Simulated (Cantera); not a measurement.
A perfectly stirred reactor is fed with 3.91 % C2H4, 20.2 % O2, 75.9 % N2, equivalence ratio 0.58, at 750 Torr; it is adiabatic with a 700 K inlet, and is followed from long to short residence time, starting on the burning branch (τ in s: 0.043, 0.019, 0.0081, 0.0035, 0.0015, 0.00066, 0.00028, 0.00012, 5.3e-05, 2.3e-05).

Computed with Cantera and GRI-Mech 3.0 (53 species, 325 reactions). GRI-Mech 3.0 was tuned for natural gas; its chemistry of ethylene as a main component is partial and can be far from experiment.

Problem. Predict: blow-out, bracketed by the residence times tried; x(C2H4) at τ = 43.0 ms; x(O2) at τ = 43.0 ms; x(C2H2) at τ = 43.0 ms; x(CH2) at τ = 43.0 ms; x(N2O) at τ = 43.0 ms; x(C2H4) at τ = 0.660 ms; x(O2) at τ = 0.660 ms; x(C2H2) at τ = 0.660 ms; x(CH2) at τ = 0.660 ms; x(N2O) at τ = 0.660 ms.

Solution. 
| Item | Result |
|---|---|
| blow-out, bracketed by the residence times tried | burning at 53.0 µs, out at 23.0 µs |
| x(C2H4) at τ = 43.0 ms | 3.48e-6 |
| x(O2) at τ = 43.0 ms | 0.0844 |
| x(C2H2) at τ = 43.0 ms | 1.40e-6 |
| x(CH2) at τ = 43.0 ms | 4.16e-8 |
| x(N2O) at τ = 43.0 ms | 4.79e-7 |
| x(C2H4) at τ = 0.660 ms | 5.07e-5 |
| x(O2) at τ = 0.660 ms | 0.0873 |
| x(C2H2) at τ = 0.660 ms | 6.84e-6 |
| x(CH2) at τ = 0.660 ms | 1.21e-6 |
| x(N2O) at τ = 0.660 ms | 3.83e-7 |
